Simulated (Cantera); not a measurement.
Source: NASA polynomial tables (part measured, part estimated), evaluated in Cantera. Values are per mole of reaction as written; species without (g) are pure solids or liquids, kept so even where they would boil at 1 bar.

3 Ca(OH)2 ⇌ 3 H2(g) + 2 O3(g) + 3 Ca(g)

```csv
T (K),ΔH° (kJ),ΔS° (J/K),ΔG° (kJ),log10 K
300,3775.2,1084.2,3450.0,-600.68
525,___,___,___,___
575,___,___,___,___
625,3755.5,1041.2,3104.7,-259.48
675,___,___,___,___
725,3748.0,1030.0,3001.2,-216.22
775,___,___,___,___
825,3740.0,1019.7,2898.7,-183.53
875,3735.8,1014.8,2847.8,-170.00
925,3731.4,1010.0,2797.2,-157.96
975,3727.0,1005.3,2746.8,-147.16
```

Q: Fill in the missing entries.

A: 
- 525, ΔH° (kJ): 3762.5
- 525, ΔS° (J/K): 1053.5
- 525, ΔG° (kJ): 3209.5
- 525, log10 K: -319.32
- 575, ΔH° (kJ): 3759.1
- 575, ΔS° (J/K): 1047.2
- 575, ΔG° (kJ): 3156.9
- 575, log10 K: -286.78
- 675, ΔH° (kJ): 3751.8
- 675, ΔS° (J/K): 1035.5
- 675, ΔG° (kJ): 3052.8
- 675, log10 K: -236.24
- 775, ΔH° (kJ): 3744.0
- 775, ΔS° (J/K): 1024.8
- 775, ΔG° (kJ): 2949.8
- 775, log10 K: -198.81
